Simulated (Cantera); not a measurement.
Input (Python, Cantera) and output of one run.

```python
import numpy as np
import cantera as ct

gas_names = """
    H HNO HNO2 HNO3 HO2 H2 H2O H2O2 N NH NH2 NH3 NH2OH NO NO2 NO3 N2 N2H2 N2H4 N2O O OH O2 O3 Si SiH
    SiH2 SiH3 SiH4 SiN SiO SiO2 Si2 Si2N Si3
""".split()
cond_names = """
    H2O(s) H2O(L) Si(cr) Si(L) SiO2(Lqz) SiO2(hqz) SiO2(L) Si2N2O(s) Si3N4(a)
""".split()


def load(file, names, dense=False):
    # The tables refer to 1 bar. Condensed volumes are neglected.
    table = {s.name: s for s in ct.Species.list_from_file(file)}
    out = []
    for n in names:
        d = dict(table[n].input_data)
        d["thermo"] = dict(d["thermo"], **{"reference-pressure": 1e5})
        if dense:
            d["equation-of-state"] = {"model": "constant-volume", "density": "1e6 g/cm^3"}
        out.append(ct.Species.from_dict(d))
    return out


gas = ct.Solution(thermo="ideal-gas", species=load("nasa_gas.yaml", gas_names))
cond = {s.name: ct.Solution(thermo="fixed-stoichiometry", species=[s], name=s.name)
        for s in load("nasa_condensed.yaml", cond_names, dense=True)}
atoms = {
    'SiH4': {'Si': 1, 'H': 4},
    'NO': {'N': 1, 'O': 1},
    'H2': {'H': 2},
}
top_T = {'Si2N2O(s)': 2100, 'Si3N4(a)': 2400}  # K; cautious upper limits of use, not melting points


def equilibrate(T, P, feed):
    n = {}
    for name, mol in feed.items():
        for a, k in atoms[name].items():
            n[a] = n.get(a, 0.0) + k * mol
    gas.TPX = T, P, n
    mass = sum(n.values()) * gas.mean_molecular_weight
    gas.equilibrate("TP")
    valid = [c for c in cond.values() if c.min_temp <= T <= top_T.get(c.name, c.max_temp)]
    mix = ct.Mixture([(gas, mass / gas.mean_molecular_weight)] + [(c, 0.0) for c in valid])
    mix.T, mix.P = T, P
    mix.equilibrate("TP", solver="gibbs", rtol=1e-10, max_steps=50000)
    return mix


results = []
P = 100000  # Pa
for T in [1548, 1598, 1648, 1698, 1748, 1798, 1848, 1898, 1948, 1998, 2048, 2098]:
    for m in [0.65, 1, 1.6, 2.5, 3.9, 6, 9.4, 15]:
        feed = {'SiH4': 1, 'NO': 0.58, 'H2': m}  # mol
        mix = equilibrate(T, P, feed)
        results.append((T, P, feed, dict(zip(mix.species_names, mix.species_moles))))

for T, P, feed, n in results:
    print(f"{T:7g} {feed['H2']:10.4g}  " + (" + ".join(c for c in cond_names if n.get(c, 0) > 1e-12) or "gas only"))
```

Output:

```
   1548       0.65  Si(cr) + SiO2(hqz) + Si2N2O(s)
   1548          1  Si(cr) + SiO2(hqz) + Si2N2O(s)
   1548        1.6  Si(cr) + SiO2(hqz) + Si2N2O(s)
   1548        2.5  Si(cr) + SiO2(hqz) + Si2N2O(s)
   1548        3.9  Si(cr) + SiO2(hqz) + Si2N2O(s)
   1548          6  Si(cr) + SiO2(hqz) + Si2N2O(s)
   1548        9.4  Si(cr) + SiO2(hqz) + Si2N2O(s)
   1548         15  Si(cr) + SiO2(hqz) + Si2N2O(s)
   1598       0.65  Si(cr) + SiO2(hqz) + Si2N2O(s)
   1598          1  Si(cr) + SiO2(hqz) + Si2N2O(s)
   1598        1.6  Si(cr) + SiO2(hqz) + Si2N2O(s)
   1598        2.5  Si(cr) + SiO2(hqz) + Si2N2O(s)
   1598        3.9  Si(cr) + SiO2(hqz) + Si2N2O(s)
   1598          6  Si(cr) + SiO2(hqz) + Si2N2O(s)
   1598        9.4  Si(cr) + SiO2(hqz) + Si2N2O(s)
   1598         15  Si(cr) + SiO2(hqz) + Si2N2O(s)
   1648       0.65  Si(cr) + SiO2(hqz) + Si2N2O(s)
   1648          1  Si(cr) + SiO2(hqz) + Si2N2O(s)
   1648        1.6  Si(cr) + SiO2(hqz) + Si2N2O(s)
   1648        2.5  Si(cr) + SiO2(hqz) + Si2N2O(s)
   1648        3.9  Si(cr) + SiO2(hqz) + Si2N2O(s)
   1648          6  Si(cr) + SiO2(hqz) + Si2N2O(s)
   1648        9.4  Si(cr) + SiO2(hqz) + Si2N2O(s)
   1648         15  Si(cr) + SiO2(hqz) + Si2N2O(s)
   1698       0.65  Si(L) + SiO2(L) + Si2N2O(s)
   1698          1  Si(L) + SiO2(L) + Si2N2O(s)
   1698        1.6  Si(L) + SiO2(L) + Si2N2O(s)
   1698        2.5  Si(L) + SiO2(L) + Si2N2O(s)
   1698        3.9  Si(L) + SiO2(L) + Si2N2O(s)
   1698          6  Si(L) + SiO2(L) + Si2N2O(s)
   1698        9.4  Si(L) + SiO2(L) + Si2N2O(s)
   1698         15  Si(L) + SiO2(L) + Si2N2O(s)
   1748       0.65  Si(L) + SiO2(L) + Si2N2O(s)
   1748          1  Si(L) + SiO2(L) + Si2N2O(s)
   1748        1.6  Si(L) + SiO2(L) + Si2N2O(s)
   1748        2.5  Si(L) + SiO2(L) + Si2N2O(s)
   1748        3.9  Si(L) + SiO2(L) + Si2N2O(s)
   1748          6  Si(L) + SiO2(L) + Si2N2O(s)
   1748        9.4  Si(L) + SiO2(L) + Si2N2O(s)
   1748         15  Si(L) + Si2N2O(s)
   1798       0.65  Si(L) + SiO2(L) + Si2N2O(s)
   1798          1  Si(L) + SiO2(L) + Si2N2O(s)
   1798        1.6  Si(L) + SiO2(L) + Si2N2O(s)
   1798        2.5  Si(L) + SiO2(L) + Si2N2O(s)
   1798        3.9  Si(L) + SiO2(L) + Si2N2O(s)
   1798          6  Si(L) + Si2N2O(s)
   1798        9.4  Si(L) + Si2N2O(s)
   1798         15  Si(L) + Si2N2O(s)
   1848       0.65  Si(L) + SiO2(L) + Si2N2O(s)
   1848          1  Si(L) + SiO2(L) + Si2N2O(s)
   1848        1.6  Si(L) + SiO2(L) + Si2N2O(s)
   1848        2.5  Si(L) + Si2N2O(s)
   1848        3.9  Si(L) + Si2N2O(s)
   1848          6  Si(L) + Si2N2O(s)
   1848        9.4  Si(L) + Si2N2O(s)
   1848         15  Si(L) + Si2N2O(s)
   1898       0.65  Si(L) + Si2N2O(s)
   1898          1  Si(L) + Si2N2O(s)
   1898        1.6  Si(L) + Si2N2O(s)
   1898        2.5  Si(L) + Si2N2O(s)
   1898        3.9  Si(L) + Si2N2O(s)
   1898          6  Si(L) + Si2N2O(s)
   1898        9.4  Si(L) + Si2N2O(s)
   1898         15  Si(L) + Si2N2O(s)
   1948       0.65  Si(L) + Si2N2O(s)
   1948          1  Si(L) + Si2N2O(s)
   1948        1.6  Si(L) + Si2N2O(s)
   1948        2.5  Si(L) + Si2N2O(s)
   1948        3.9  Si(L) + Si2N2O(s)
   1948          6  Si(L) + Si2N2O(s)
   1948        9.4  Si(L) + Si2N2O(s)
   1948         15  Si(L) + Si2N2O(s)
   1998       0.65  Si(L) + Si2N2O(s)
   1998          1  Si(L) + Si2N2O(s)
   1998        1.6  Si(L) + Si2N2O(s)
   1998        2.5  Si(L) + Si2N2O(s)
   1998        3.9  Si(L) + Si2N2O(s)
   1998          6  Si(L) + Si2N2O(s)
   1998        9.4  Si(L) + Si2N2O(s)
   1998         15  Si(L)
   2048       0.65  Si(L) + Si2N2O(s)
   2048          1  Si(L) + Si2N2O(s)
   2048        1.6  Si(L) + Si2N2O(s)
   2048        2.5  Si(L) + Si2N2O(s)
   2048        3.9  Si(L) + Si2N2O(s)
   2048          6  Si(L)
   2048        9.4  Si(L)
   2048         15  Si(L)
   2098       0.65  Si(L) + Si2N2O(s)
   2098          1  Si(L) + Si2N2O(s)
   2098        1.6  Si(L)
   2098        2.5  Si(L)
   2098        3.9  Si(L)
   2098          6  Si(L)
   2098        9.4  Si(L)
   2098         15  Si(L)
```

These are equilibrium values from Cantera (NASA tables, ideal gas, pure condensed phases), not measurements of a reactor. Each liquid is taken as pure. Mutual solubility and eutectic melting of coexisting phases are not modelled. The tables hold silica as quartz up to 1696 K and as liquid above; real silica turns to tridymite and cristobalite and melts near 1996 K.
